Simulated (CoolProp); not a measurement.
A single-stage vapour-compression cycle with the fluid: evaporating at 301.15 K (dew point), condensing at 332.15 K (bubble point), superheat 0 K, subcooling 5 K, compressor efficiency 0.65, no pressure losses. The same conditions are run with several fluids, on thermodynamics alone (safety and materials aside).

Values from CoolProp's reference Helmholtz-energy equation of state of each fluid (isobutene: Lemmon 2005; R21: Platzer 1990; 1-butene: Lemmon 2005; R245ca: Zhou 2016; R115: Lemmon 2016; tetrahydrofuran: Fiedler 2023). The equations of Platzer and Polt are older, rougher fits.

Question: Rank isobutene, R21, 1-butene, R245ca, R115, tetrahydrofuran by cooling COP, highest first.

Answer: tetrahydrofuran (5.99), R21 (5.85), R245ca (5.72), 1-butene (5.66), isobutene (5.63), R115 (4.65)

```csv
fluid,pressure ratio,discharge temperature (K),refrigerating effect (kJ/kg),volumetric capacity (kJ/m³)
isobutene,2.29,338.7,291,2400
R21,2.52,360.6,200,1760
1-butene,2.29,340.1,294,2360
R245ca,2.83,335.9,166,1040
R115,2.07,334.4,61.5,4730
tetrahydrofuran,3.27,358.0,397,285
```
